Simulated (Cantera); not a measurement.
Cantera run, input and output.

```python
import numpy as np
import cantera as ct

gas = ct.Solution("gri30.yaml")
gas.TPX = 450, 600000, {'C2H4': 1, 'O2': 6.82, 'N2': 25.6}
inlet = ct.Reservoir(gas, clone=True)
gas.equilibrate("HP")  # start burning
reactor = ct.IdealGasConstPressureReactor(gas, energy="on", clone=False)
exhaust = ct.Reservoir(gas, clone=True)
tau = [0.2, 0.083, 0.035, 0.015, 0.0061, 0.0025, 0.0011, 0.00044, 0.00019, 7.8e-05, 3.3e-05, 1.4e-05, 5.7e-06][0]
for a, b in ((inlet, reactor), (reactor, exhaust)):
    ct.MassFlowController(a, b, mdot=lambda t: reactor.mass / tau)
net = ct.ReactorNet([reactor])
show = ['C2H4', 'O2', 'H2O2', 'H', 'H2O', 'CH4']

rows = []
print(f"{'tau/s':>10s}{'T/K':>9s}" + "".join(f"{s:>11s}" for s in show))
for tau in [0.2, 0.083, 0.035, 0.015, 0.0061, 0.0025, 0.0011, 0.00044, 0.00019, 7.8e-05, 3.3e-05, 1.4e-05, 5.7e-06]:
    net.initial_time = 0.0
    net.advance(30 * tau)
    before = gas.X
    net.advance(40 * tau)
    drift = np.max(np.abs(gas.X - before) / (gas.X + 1e-9))
    rows.append([gas.T, *gas[show].X, drift])
    print(f"{tau:10.3e}{gas.T:9.1f}" + "".join(f"{x:11.3e}" for x in gas[show].X))
```

Output:

```
     tau/s      T/K       C2H4         O2       H2O2          H        H2O        CH4
 2.000e-01   1592.1  4.266e-06  1.143e-01  6.588e-08  2.181e-07  5.974e-02  4.734e-08
 8.300e-02   1591.0  7.673e-06  1.144e-01  9.996e-08  4.857e-07  5.970e-02  8.590e-08
 3.500e-02   1589.0  1.341e-05  1.145e-01  1.508e-07  1.086e-06  5.965e-02  1.510e-07
 1.500e-02   1585.6  2.290e-05  1.146e-01  2.246e-07  2.404e-06  5.956e-02  2.616e-07
 6.100e-03   1579.1  4.019e-05  1.149e-01  3.420e-07  5.563e-06  5.943e-02  4.836e-07
 2.500e-03   1567.1  7.094e-05  1.156e-01  5.255e-07  1.250e-05  5.921e-02  9.802e-07
 1.100e-03   1545.5  1.258e-04  1.168e-01  8.276e-07  2.511e-05  5.887e-02  2.265e-06
 4.400e-04   1476.3  3.431e-04  1.211e-01  2.403e-06  4.423e-05  5.783e-02  1.173e-05
 1.900e-04    450.0  2.992e-02  2.041e-01  1.514e-18  3.065e-33  1.461e-16  3.208e-19
 7.800e-05    450.0  2.992e-02  2.041e-01  1.348e-21 -6.161e-37  1.301e-19  2.856e-22
 3.300e-05    450.0  2.992e-02  2.041e-01  8.517e-23  1.474e-37  8.216e-21  1.804e-23
 1.400e-05    450.0  2.992e-02  2.041e-01  5.380e-24  2.967e-36  5.190e-22  1.140e-24
 5.700e-06    450.0  2.992e-02  2.041e-01  3.398e-25  3.465e-38  3.278e-23  7.199e-26
```

Detailed kinetics in Cantera: GRI-Mech 3.0 (53 species, 325 reactions). GRI-Mech 3.0 was tuned for natural gas; its chemistry of ethylene as a main component is partial and can be far from experiment.
